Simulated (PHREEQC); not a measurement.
PHREEQC input (ion-association model, phreeqc.dat):

```
SOLUTION_MASTER_SPECIES
  Tma  Tma+  0  Tma  74.145  # tetramethylammonium, taken as a free cation
SOLUTION_SPECIES
  Tma+ = Tma+
    -log_k 0
    -gamma 4.0 0
SOLUTION 1
  temp 15
  units mol/kgw
  pH 7 charge
  Tma 0.00011
  Si 3.7e-07
  B 0.019
END
```

Output (species under 1e-08 mol/kgw left out):

```
Initial solution 1.

-----------------------------Solution composition------------------------------

	Elements           Molality       Moles

	B                 1.900e-02   1.900e-02
	Si                3.700e-07   3.700e-07
	Tma               1.100e-04   1.100e-04

----------------------------Description of solution----------------------------

                                       pH  =   7.082      Charge balance
                                       pe  =   4.000
    Specific Conductance (µS/cm,  15°C)  = 0
                        Density (g/cm³)  =   0.99956
                               Volume (L)  =   1.00163
                        Activity of water  =   1.000
                 Ionic strength (mol/kgw)  =   1.101e-04
                       Mass of water (kg)  =   1.000e+00
                 Total alkalinity (eq/kg)  =   1.100e-04
                       Temperature (°C)  =  15.00
                  Electrical balance (eq)  =  -2.575e-19
 Percent error, 100*(Cat-|An|)/(Cat+|An|)  =  -0.00
                               Iterations  =   4
                                  Total H  = 1.110693e+02
                                  Total O  = 5.556322e+01

----------------------------Distribution of species----------------------------

                                               Log       Log       Log    mole V
   Species          Molality    Activity  Molality  Activity     Gamma  cm³/mol

   H+              8.376e-08   8.278e-08    -7.077    -7.082    -0.005      0.00
   OH-             5.544e-08   5.478e-08    -7.256    -7.261    -0.005     -4.64
   H2O             5.551e+01   9.997e-01     1.744    -0.000     0.000     18.03
B             1.900e-02
   H3BO3           1.889e-02   1.889e-02    -1.724    -1.724     0.000     38.36
   H2BO3-          1.100e-04   1.087e-04    -3.958    -3.964    -0.005     (0)
Si            3.700e-07
   H4SiO4          3.695e-07   3.695e-07    -6.432    -6.432     0.000     53.05
Tma           1.100e-04
   Tma+            1.100e-04   1.087e-04    -3.959    -3.964    -0.005     (0)

------------------------------Saturation indices-------------------------------

  Phase               SI** log IAP   log K(288 K,   1 atm)

  Chalcedony       -2.76     -6.43   -3.67  SiO2
  H2(g)           -22.20    -25.27   -3.07  H2
  H2O(g)           -1.77     -0.00    1.77  H2O
  O2(g)           -42.37    -45.18   -2.81  O2
  Quartz           -2.30     -6.43   -4.13  SiO2
  SiO2(a)          -3.64     -6.43   -2.80  SiO2

**For a gas, SI = log10(fugacity). Fugacity = pressure * phi / 1 atm.
  For ideal gases, phi = 1.
```

This is a speciation only: nothing precipitates in the calculation. Species that the database lacks are ignored. (CH3)4N+ isn't in the database: it is added as a free cation with an ion size of 4 Å. Rows of some solids may be left out of the saturation table. The pe isn't typed and stays at its default of 4, so the indices of metals, sulfur and redox gases mean little. The printed conductance leaves out ions that have no diffusion coefficient in the database. Solids whose constants lack an enthalpy keep their 25 °C log K in the table.
